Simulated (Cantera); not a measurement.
Input (Python, Cantera):

```python
import numpy as np
import cantera as ct

gas = ct.Solution("gri30.yaml")
gas.TPX = 1750, 24000, {'CH4': 1, 'C2H6': 0.041, 'O2': 5.36, 'N2': 20.1, 'H2O': 0.62}
reactor = ct.IdealGasReactor(gas, energy="on", clone=False)
net = ct.ReactorNet([reactor])
net.rtol, net.atol = 1e-08, 1e-16
show = ['CH4', 'C2H6', 'O2', 'CO', 'CH2CO', 'H2O', 'H2O2']
times = np.geomspace(2e-06, 1, 10)

steps = ct.SolutionArray(gas, extra=["t"])
rows = []
print(f"{'t/s':>10s}{'T/K':>9s}{'P/Pa':>11s}" + "".join(f"{s:>11s}" for s in show))
for t in times:
    while net.time < t:
        t_next = net.step()
        steps.append(gas.state, t=t_next)
    rows.append([np.interp(t, steps.t, y) for y in (steps.T, steps.P, *steps(*show).X.T)])
    print(f"{t:10.3e}{rows[-1][0]:9.1f}{rows[-1][1]:11.4g}" + "".join(f"{x:11.3e}" for x in rows[-1][2:]))
rate = np.gradient(steps.T, steps.t)
print("integrator steps:", len(steps.t))
if steps.T.max() > steps.T[0] + 200:
    print(f"time of steepest temperature rise: {steps.t[rate.argmax()]:.4e} s")
gas.TPX = 1750, 24000, {'CH4': 1, 'C2H6': 0.041, 'O2': 5.36, 'N2': 20.1, 'H2O': 0.62}
gas.equilibrate("UV")
print(f"equilibrium (UV): T = {gas.T:.1f} K  " + "  ".join(f"{s} {gas[s].X[0]:.3e}" for s in show))
```

Result:

```
       t/s      T/K       P/Pa        CH4       C2H6         O2         CO      CH2CO        H2O       H2O2
 2.000e-06   1749.7    2.4e+04  3.687e-02  1.486e-03  1.976e-01  5.810e-10  5.352e-14  2.286e-02  8.551e-10
 8.595e-06   1748.7  2.398e+04  3.686e-02  1.405e-03  1.976e-01  8.675e-08  6.203e-11  2.286e-02  1.413e-08
 3.694e-05   1745.6  2.395e+04  3.666e-02  1.093e-03  1.974e-01  1.122e-05  5.935e-08  2.298e-02  2.091e-07
 1.587e-04   1829.4  2.527e+04  2.494e-02  2.013e-04  1.850e-01  5.599e-03  1.238e-04  3.452e-02  6.510e-06
 6.822e-04   2373.3  3.338e+04  3.460e-19  6.201e-36  1.120e-01  9.953e-03  3.954e-21  8.166e-02  6.163e-08
 2.932e-03   2513.0  3.504e+04  4.954e-19  3.227e-36  1.127e-01  6.873e-03  3.636e-21  8.714e-02  1.215e-07
 1.260e-02   2510.9  3.498e+04  4.762e-19  2.839e-36  1.102e-01  6.568e-03  3.267e-21  8.775e-02  1.240e-07
 5.415e-02   2500.3   3.48e+04  4.359e-19  2.421e-36  1.067e-01  6.351e-03  2.854e-21  8.827e-02  1.199e-07
 2.327e-01   2499.3  3.479e+04  4.320e-19  2.381e-36  1.063e-01  6.329e-03  2.814e-21  8.832e-02  1.195e-07
 1.000e+00   2499.3  3.479e+04  4.320e-19  2.381e-36  1.063e-01  6.329e-03  2.814e-21  8.832e-02  1.195e-07
integrator steps: 1519
time of steepest temperature rise: 1.9903e-04 s
equilibrium (UV): T = 2499.3 K  CH4 6.421e-19  C2H6 5.002e-36  O2 1.063e-01  CO 6.329e-03  CH2CO 3.346e-21  H2O 8.832e-02  H2O2 1.195e-07
```

Model: GRI-Mech 3.0 (53 species, 325 reactions), integrated in Cantera.
